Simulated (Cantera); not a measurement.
## Dilute partial oxidation

An isothermal, constant-pressure homogeneous reactor starts with 0.374 % C₂H₆, 1.18 % O₂, 98.4 % N₂, equivalence ratio 1.1, at 1525 K and 1.00 bar.

Model: GRI-Mech 3.0 (53 species, 325 reactions), integrated in Cantera.

```csv
t (s),x C₂H₆,x O₂,x CH₂O,x C₂H,x H₂O₂,x NO
6.00e-5,0.00320,0.0117,1.91e-5,1.58e-10,6.62e-9,5.34e-10
0.000196,0.000432,0.00996,0.000117,1.11e-7,5.64e-8,7.84e-8
0.000642,<1e-12,0.00205,3.68e-11,<1e-12,6.27e-8,8.49e-6
0.00210,<1e-12,0.000935,1.55e-11,<1e-12,4.09e-8,1.20e-5
0.00687,<1e-12,0.000302,5.12e-12,<1e-12,1.60e-8,1.36e-5
0.0225,<1e-12,4.61e-5,1.89e-12,<1e-12,3.01e-9,1.39e-5
0.0735,<1e-12,3.19e-6,<1e-12,<1e-12,2.39e-10,1.38e-5
0.240,<1e-12,1.78e-7,<1e-12,<1e-12,1.36e-11,1.35e-5
0.786,<1e-12,1.20e-8,<1e-12,<1e-12,<1e-12,1.31e-5
2.57,<1e-12,1.58e-9,<1e-12,<1e-12,<1e-12,1.26e-5
8.41,<1e-12,9.38e-10,<1e-12,<1e-12,<1e-12,1.17e-5
27.5,<1e-12,8.68e-10,<1e-12,<1e-12,<1e-12,9.65e-6
90.0,<1e-12,7.93e-10,<1e-12,<1e-12,<1e-12,6.09e-6
```
x: mole fraction; the columns are a selection and need not sum to one.

Equilibrium at this temperature and pressure: C₂H₆ <1e-12, O₂ 7.31e-10, CH₂O <1e-12, C₂H <1e-12, H₂O₂ <1e-12, NO 9.13e-8 (gas phase only).
